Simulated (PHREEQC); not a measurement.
Part of a PHREEQC output (ion-association model, wateq4f.dat) (species under 1e-09 mol/kgw left out):

```
Initial solution 1.

-----------------------------Solution composition------------------------------

	Elements           Molality       Moles

	F                 2.808e-02   2.808e-02
	K                 7.700e-05   7.700e-05

----------------------------Description of solution----------------------------

                                       pH  =   2.410      Charge balance
                                       pe  =   4.000
                        Activity of water  =   0.999
                 Ionic strength (mol/kgw)  =   4.223e-03
                       Mass of water (kg)  =   1.000e+00
                 Total alkalinity (eq/kg)  =  -2.800e-02
                       Temperature (°C)  =  25.00
                  Electrical balance (eq)  =  -1.899e-15
 Percent error, 100*(Cat-|An|)/(Cat+|An|)  =  -0.00
                               Iterations  =   8
                                  Total H  = 1.110404e+02
                                  Total O  = 5.550622e+01

----------------------------Distribution of species----------------------------

                                               Log       Log       Log    mole V
   Species          Molality    Activity  Molality  Activity     Gamma  cm³/mol

   H+              4.146e-03   3.889e-03    -2.382    -2.410    -0.028      0.00
   H2O             5.551e+01   9.995e-01     1.744    -0.000     0.000     18.07
F             2.808e-02
   HF              2.119e-02   2.121e-02    -1.674    -1.673     0.000     (0)
   F-              3.905e-03   3.637e-03    -2.408    -2.439    -0.031     (0)
   H2F2            1.172e-03   1.173e-03    -2.931    -2.931     0.000     (0)
   HF2-            3.179e-04   2.961e-04    -3.498    -3.529    -0.031     (0)
K             7.700e-05
   K+              7.700e-05   7.173e-05    -4.114    -4.144    -0.031     (0)

------------------------------Saturation indices-------------------------------

  Phase               SI** log IAP   log K(298 K,   1 atm)

  H2(g)           -12.82    -15.97   -3.15  H2
  H2O(g)           -1.51     -0.00    1.51  H2O
  O2(g)           -57.55    -60.44   -2.89  O2

**For a gas, SI = log10(fugacity). Fugacity = pressure * phi / 1 atm.
  For ideal gases, phi = 1.
```

**Question.** What share of the F does its main species hold, and what mean charge does dissolved F carry?

**Answer.** HF holds 75 % of the F; over all its species the charge per F is -0.15.

This is a speciation only: nothing precipitates in the calculation. Species that the database lacks are ignored. wateq4f.dat counts part of the HF as a dimer, H2F2, which phreeqc.dat doesn't know; its constant is uncertain. Rows of some solids may be left out of the saturation table. The pe isn't typed and stays at its default of 4, so the indices of metals, sulfur and redox gases mean little.
